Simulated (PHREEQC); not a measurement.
Part of a PHREEQC output (ion-association model, wateq4f.dat) (species under 1e-09 mol/kgw left out):

```
Initial solution 1.

-----------------------------Solution composition------------------------------

	Elements           Molality       Moles

	C(4)              1.538e-03   1.538e-03  Equilibrium with CO2(g)
	Cs                4.900e-03   4.900e-03
	F                 5.900e-03   5.900e-03

----------------------------Description of solution----------------------------

                                       pH  =   4.202      Charge balance
                                       pe  =   4.000
                        Activity of water  =   1.000
                 Ionic strength (mol/kgw)  =   4.968e-03
                       Mass of water (kg)  =   1.000e+00
                 Total alkalinity (eq/kg)  =  -1.000e-03
                       Total CO2 (mol/kg)  =   1.538e-03
                       Temperature (°C)  =  65.00
                  Electrical balance (eq)  =   1.456e-12
 Percent error, 100*(Cat-|An|)/(Cat+|An|)  =   0.00
                               Iterations  =   6
                                  Total H  = 1.110135e+02
                                  Total O  = 5.550931e+01

----------------------------Distribution of species----------------------------

                                               Log       Log       Log    mole V
   Species          Molality    Activity  Molality  Activity     Gamma  cm³/mol

   H+              6.756e-05   6.275e-05    -4.170    -4.202    -0.032      0.00
   OH-             2.083e-09   1.918e-09    -8.681    -8.717    -0.036     (0)
   H2O             5.551e+01   9.998e-01     1.744    -0.000     0.000     18.37
C(4)          1.538e-03
   CO2             1.525e-03   1.526e-03    -2.817    -2.816     0.000     (0)
   HCO3-           1.326e-05   1.225e-05    -4.877    -4.912    -0.034     (0)
Cs            4.900e-03
   Cs+             4.900e-03   4.515e-03    -2.310    -2.345    -0.036     (0)
F             5.900e-03
   F-              4.934e-03   4.542e-03    -2.307    -2.343    -0.036     (0)
   HF              9.247e-04   9.257e-04    -3.034    -3.034     0.000     (0)
   HF2-            2.007e-05   1.848e-05    -4.697    -4.733    -0.036     (0)
   H2F2            4.756e-07   4.762e-07    -6.323    -6.322     0.000     (0)

------------------------------Saturation indices-------------------------------

  Phase               SI** log IAP   log K(338 K,   1 atm)

  CO2(g)           -1.00     -2.82   -1.82  CO2
  H2(g)           -16.40    -19.71   -3.30  H2
  H2O(g)           -0.60     -0.00    0.60  H2O
  O2(g)           -38.51    -41.58   -3.08  O2

**For a gas, SI = log10(fugacity). Fugacity = pressure * phi / 1 atm.
  For ideal gases, phi = 1.
```

What share of the F does its main species hold, and what mean charge does dissolved F carry?

F- holds 84 % of the F; over all its species the charge per F is -0.84.

No solid was allowed to form. Away from 25 °C the constants follow the database's enthalpies or fits; those with neither stay at their 25 °C values. Rows of some solids may be left out of the saturation table. The pe isn't typed and stays at its default of 4, so the indices of metals, sulfur and redox gases mean little. Solids whose constants lack an enthalpy keep their 25 °C log K in the table.
